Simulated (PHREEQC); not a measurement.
Part of a PHREEQC output (ion-association model, phreeqc.dat) (species under 1e-09 mol/kgw left out):

```
Initial solution 1.

-----------------------------Solution composition------------------------------

	Elements           Molality       Moles

	Cl                2.790e-02   2.790e-02
	N(5)              2.400e-02   2.400e-02
	Pb                1.200e-02   1.200e-02
	Zn                1.300e-02   1.300e-02

----------------------------Description of solution----------------------------

                                       pH  =   2.796      Charge balance
                                       pe  =   4.000
    Specific Conductance (µS/cm,  25°C)  = 5350
                        Density (g/cm³)  =   1.00212
                               Volume (L)  =   1.00369
                        Activity of water  =   0.999
                 Ionic strength (mol/kgw)  =   6.762e-02
                       Mass of water (kg)  =   1.000e+00
                 Total alkalinity (eq/kg)  =  -1.900e-03
                       Temperature (°C)  =  25.00
                  Electrical balance (eq)  =   1.700e-16
 Percent error, 100*(Cat-|An|)/(Cat+|An|)  =   0.00
                               Iterations  =   7
                                  Total H  = 1.110143e+02
                                  Total O  = 5.557822e+01

----------------------------Distribution of species----------------------------

                                               Log       Log       Log    mole V
   Species          Molality    Activity  Molality  Activity     Gamma  cm³/mol

   H+              1.900e-03   1.599e-03    -2.721    -2.796    -0.075      0.00
   H2O             5.551e+01   9.987e-01     1.744    -0.001     0.000     18.07
Cl            2.790e-02
   Cl-             2.429e-02   1.929e-02    -1.615    -1.715    -0.100     18.29
   PbCl+           3.093e-03   2.486e-03    -2.510    -2.604    -0.095      8.09
   ZnCl+           3.502e-04   2.789e-04    -3.456    -3.555    -0.099    -13.99
   PbCl2           7.484e-05   7.601e-05    -4.126    -4.119     0.007     34.97
   ZnCl2           5.547e-06   5.634e-06    -5.256    -5.249     0.007    102.03
   PbCl3-          1.449e-06   1.165e-06    -5.839    -5.934    -0.095     66.17
   ZnCl3-          1.531e-07   1.220e-07    -6.815    -6.914    -0.099     16.68
   PbCl4-2         2.578e-08   1.075e-08    -7.589    -7.968    -0.380    102.21
   ZnCl4-2         2.775e-09   1.179e-09    -8.557    -8.928    -0.372    146.24
   ZnOHCl          2.111e-09   2.144e-09    -8.676    -8.669     0.007     (0)
N(5)          2.400e-02
   NO3-            2.293e-02   1.798e-02    -1.640    -1.745    -0.106     29.71
   PbNO3+          1.071e-03   8.609e-04    -2.970    -3.065    -0.095     (0)
Pb            1.200e-02
   Pb+2            7.759e-03   3.237e-03    -2.110    -2.490    -0.380    -14.95
   PbCl+           3.093e-03   2.486e-03    -2.510    -2.604    -0.095      8.09
   PbNO3+          1.071e-03   8.609e-04    -2.970    -3.065    -0.095     (0)
   PbCl2           7.484e-05   7.601e-05    -4.126    -4.119     0.007     34.97
   PbCl3-          1.449e-06   1.165e-06    -5.839    -5.934    -0.095     66.17
   PbOH+           4.906e-08   3.943e-08    -7.309    -7.404    -0.095     (0)
   PbCl4-2         2.578e-08   1.075e-08    -7.589    -7.968    -0.380    102.21
   Pb2OH+3         2.043e-08   2.858e-09    -7.690    -8.544    -0.854     (0)
Zn            1.300e-02
   Zn+2            1.264e-02   5.372e-03    -1.898    -2.270    -0.372    -24.78
   ZnCl+           3.502e-04   2.789e-04    -3.456    -3.555    -0.099    -13.99
   ZnCl2           5.547e-06   5.634e-06    -5.256    -5.249     0.007    102.03
   ZnCl3-          1.531e-07   1.220e-07    -6.815    -6.914    -0.099     16.68
   ZnOH+           4.578e-09   3.680e-09    -8.339    -8.434    -0.095     (0)
   ZnCl4-2         2.775e-09   1.179e-09    -8.557    -8.928    -0.372    146.24
   ZnOHCl          2.111e-09   2.144e-09    -8.676    -8.669     0.007     (0)

------------------------------Saturation indices-------------------------------

  Phase               SI** log IAP   log K(298 K,   1 atm)

  H2(g)           -13.64    -16.74   -3.10  H2
  H2O(g)           -1.50     -0.00    1.50  H2O
  O2(g)           -56.00    -58.90   -2.89  O2
  Pb(OH)2          -5.05      3.10    8.15  Pb(OH)2
  Zn(OH)2(e)       -8.18      3.32   11.50  Zn(OH)2

**For a gas, SI = log10(fugacity). Fugacity = pressure * phi / 1 atm.
  For ideal gases, phi = 1.
```

**Question.** What share of the N does its main species hold, and what mean charge does dissolved N carry?

**Answer.** NO3- holds 96 % of the N; over all its species the charge per N is -0.91.

This is a speciation only: nothing precipitates in the calculation. Complexes and solids missing from the database can't appear. Rows of some solids may be left out of the saturation table. The pe isn't typed and stays at its default of 4, so the indices of metals, sulfur and redox gases mean little. The printed conductance leaves out ions that have no diffusion coefficient in the database.
